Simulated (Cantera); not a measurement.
Source: NASA polynomial tables (part measured, part estimated), evaluated in Cantera. Values are per mole of reaction as written; species without (g) are pure solids or liquids, kept so even where they would boil at 1 bar. VO: taken at fixed stoichiometry.

V2O4 + N2(g) → 2 NO(g) + 2 VO, with ΔH° = 746.2 kJ and ΔS° = 204.5 J/K at 300 K.

Question: How far is the shortcut ΔG° ≈ ΔH°(300 K) − T·ΔS°(300 K) from the full temperature-dependent value at 1223, 1248, 1273, 1298, 1323, 1348 K?

Answer: 
| T (K) | shortcut (kJ) | full (kJ) | difference (kJ) | difference in log10 K |
|---|---|---|---|---|
| 1223 | 496.0 | 523.6 | -27.5 | 1.18 |
| 1248 | 490.9 | 519.3 | -28.4 | 1.19 |
| 1273 | 485.8 | 515.0 | -29.2 | 1.20 |
| 1298 | 480.7 | 510.8 | -30.1 | 1.21 |
| 1323 | 475.6 | 506.5 | -30.9 | 1.22 |
| 1348 | 470.5 | 502.3 | -31.8 | 1.23 |
The shortcut ignores the heat-capacity change of the reaction.
